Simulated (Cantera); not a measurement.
Predominance diagram of Cr at 1000 K against the partial pressures of O2 and N2 (log10, bar). Cantera with NASA thermochemical tables; ideal gases at 1 bar, condensed phases pure. Candidates: Cr(s), CrN(s), Cr2N(s), Cr2O3(s). Only these pure phases compete in this equilibrium. 

Question: Which phase is stable at these pairs, and which metal-bearing vapour leads over it? (-25.2, -11); (0, -13); (-2.3, 0); (-25.2, -1); (-29.8, -13); (-20.6, -7); (-11.5, -11)

Answer: 
| log p(O2) | log p(N2) | phase | chief vapour | log p (bar) |
|---|---|---|---|---|
| -25.2 | -11 | Cr2O3(s) | Cr | -16.8 |
| 0 | -13 | Cr2O3(s) | CrO3 | -11.0 |
| -2.3 | 0 | Cr2O3(s) | CrO3 | -12.7 |
| -25.2 | -1 | Cr2O3(s) | Cr | -16.8 |
| -29.8 | -13 | Cr2O3(s) | Cr | -13.4 |
| -20.6 | -7 | Cr2O3(s) | Cr | -20.3 |
| -11.5 | -11 | Cr2O3(s) | CrO3 | -19.6 |
